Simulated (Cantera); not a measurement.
Cantera run:

```python
import numpy as np
import cantera as ct

gas_names = """
    S2
""".split()
cond_names = """
    K(cr) K(L) K2S(1) K2S(2) K2S(3) K2S(L) Pb(cr) Pb(L) PbS(s) PbS(L) Ni(cr) Ni(L) Ni3S2(I) Ni3S2(II)
    Ni3S2(L) Fe(a) Fe(c) Fe(d) Fe(L) FeS(a) FeS(b) FeS(c) FeS(L) Na(cr) Na(L) Na2S(1) Na2S(2) Na2S(L)
""".split()


def load(file, names, dense=False):
    # The tables refer to 1 bar. Condensed volumes are neglected.
    table = {s.name: s for s in ct.Species.list_from_file(file)}
    out = []
    for n in names:
        d = dict(table[n].input_data)
        d["thermo"] = dict(d["thermo"], **{"reference-pressure": 1e5})
        if dense:
            d["equation-of-state"] = {"model": "constant-volume", "density": "1e6 g/cm^3"}
        out.append(ct.Species.from_dict(d))
    return out


species = {s.name: s for s in load("nasa_gas.yaml", gas_names) + load("nasa_condensed.yaml", cond_names)}
# Each term lists the table entries of one substance; the one whose range holds T is used.
reactions = {
    '4 K + S2(g) = 2 K2S':
        [(-4, ['K(cr)', 'K(L)']), (-1, ['S2']), (2, ['K2S(1)', 'K2S(2)', 'K2S(3)', 'K2S(L)'])],
    '2 Pb + S2(g) = 2 PbS':
        [(-2, ['Pb(cr)', 'Pb(L)']), (-1, ['S2']), (2, ['PbS(s)', 'PbS(L)'])],
    '3 Ni + S2(g) = Ni3S2':
        [(-3, ['Ni(cr)', 'Ni(L)']), (-1, ['S2']), (1, ['Ni3S2(I)', 'Ni3S2(II)', 'Ni3S2(L)'])],
    '2 Fe + S2(g) = 2 FeS':
        [(-2, ['Fe(a)', 'Fe(c)', 'Fe(d)', 'Fe(L)']), (-1, ['S2']), (2, ['FeS(a)', 'FeS(b)', 'FeS(c)', 'FeS(L)'])],
    '4 Na + S2(g) = 2 Na2S':
        [(-4, ['Na(cr)', 'Na(L)']), (-1, ['S2']), (2, ['Na2S(1)', 'Na2S(2)', 'Na2S(L)'])],
}


def pick(names, T):
    return next(species[n] for n in names if species[n].thermo.min_temp <= T <= species[n].thermo.max_temp)


results = []
for label, terms in reactions.items():
    print(label)
    print("     T/K   dH/kJ  dS/(J/K)   dG/kJ   log10 K")
    for T in [300, 350, 425, 500, 575, 650, 725, 800, 875, 950, 1025, 1100]:
        used = [(nu, pick(names, T)) for nu, names in terms]
        dH = sum(nu * s.thermo.h(T) for nu, s in used) / 1e6
        dS = sum(nu * s.thermo.s(T) for nu, s in used) / 1e3
        dG = dH - T * dS / 1e3
        logK = -dG * 1e6 / (ct.gas_constant * T * np.log(10))
        results.append((label, T, dH, dS, dG, logK, [s.name for _, s in used]))
        print(f"{T:8g} {dH:8.1f} {dS:8.1f} {dG:8.1f} {logK:8.2f}")
```

Output:

```
4 K + S2(g) = 2 K2S
     T/K   dH/kJ  dS/(J/K)   dG/kJ   log10 K
     300   -881.5   -256.5   -804.6   140.08
     350   -891.2   -285.3   -791.4   118.10
     425   -891.9   -287.2   -769.9    94.62
     500   -892.0   -287.3   -748.3    78.18
     575   -891.4   -286.3   -726.8    66.02
     650   -890.6   -284.9   -705.4    56.68
     725   -889.7   -283.7   -684.1    49.28
     800   -888.7   -282.3   -662.8    43.28
     875   -886.7   -279.9   -641.7    38.31
     950   -882.0   -274.9   -620.9    34.14
    1025   -871.8   -264.5   -600.7    30.61
    1100   -857.9   -251.4   -581.3    27.61
2 Pb + S2(g) = 2 PbS
     T/K   dH/kJ  dS/(J/K)   dG/kJ   log10 K
     300   -325.0   -175.1   -272.5    47.44
     350   -324.4   -173.2   -263.8    39.37
     425   -323.5   -171.0   -250.9    30.83
     500   -322.7   -169.2   -238.1    24.88
     575   -322.0   -167.8   -225.5    20.48
     650   -330.9   -182.8   -212.2    17.05
     725   -330.2   -181.7   -198.5    14.30
     800   -329.4   -180.6   -184.9    12.07
     875   -328.4   -179.4   -171.4    10.23
     950   -327.3   -178.2   -158.0     8.69
    1025   -326.1   -177.0   -144.7     7.37
    1100   -324.7   -175.7   -131.4     6.24
3 Ni + S2(g) = Ni3S2
     T/K   dH/kJ  dS/(J/K)   dG/kJ   log10 K
     300   -344.7   -184.0   -289.5    50.41
     350   -344.4   -182.9   -280.3    41.84
     425   -343.8   -181.6   -266.7    32.77
     500   -343.3   -180.4   -253.1    26.44
     575   -342.9   -179.6   -239.6    21.77
     650   -343.3   -180.3   -226.1    18.17
     725   -342.3   -178.8   -212.6    15.32
     800   -340.7   -176.7   -199.3    13.01
     875   -281.2   -105.0   -189.3    11.30
     950   -276.9   -100.3   -181.6     9.98
    1025   -272.6    -96.0   -174.2     8.88
    1100   -248.8    -73.5   -167.9     7.97
2 Fe + S2(g) = 2 FeS
     T/K   dH/kJ  dS/(J/K)   dG/kJ   log10 K
     300   -332.0   -163.1   -283.1    49.29
     350   -330.5   -158.6   -275.0    41.04
     425   -322.2   -137.7   -263.7    32.41
     500   -318.4   -129.3   -253.7    26.50
     575   -314.8   -122.6   -244.3    22.19
     650   -311.8   -117.6   -235.3    18.91
     725   -310.5   -115.8   -226.6    16.32
     800   -309.7   -114.8   -217.9    14.23
     875   -309.6   -114.5   -209.3    12.50
     950   -310.1   -115.2   -200.7    11.04
    1025   -312.0   -117.1   -192.0     9.79
    1100   -315.7   -120.6   -183.1     8.69
4 Na + S2(g) = 2 Na2S
     T/K   dH/kJ  dS/(J/K)   dG/kJ   log10 K
     300   -860.6   -240.9   -788.3   137.25
     350   -859.7   -238.3   -776.3   115.86
     425   -869.5   -264.6   -757.0    93.04
     500   -868.6   -262.6   -737.2    77.02
     575   -867.4   -260.4   -717.6    65.19
     650   -865.9   -258.0   -698.2    56.11
     725   -864.1   -255.4   -678.9    48.91
     800   -862.1   -252.8   -659.9    43.08
     875   -859.9   -250.2   -641.0    38.27
     950   -857.6   -247.6   -622.3    34.22
    1025   -855.1   -245.1   -603.9    30.77
    1100   -851.5   -241.8   -585.6    27.81
```

Standard-state values (1 bar) from the NASA 1993 polynomials, evaluated with Cantera. FeS: taken at fixed stoichiometry. Condensed species are held in their standard states even where they would react or evaporate.
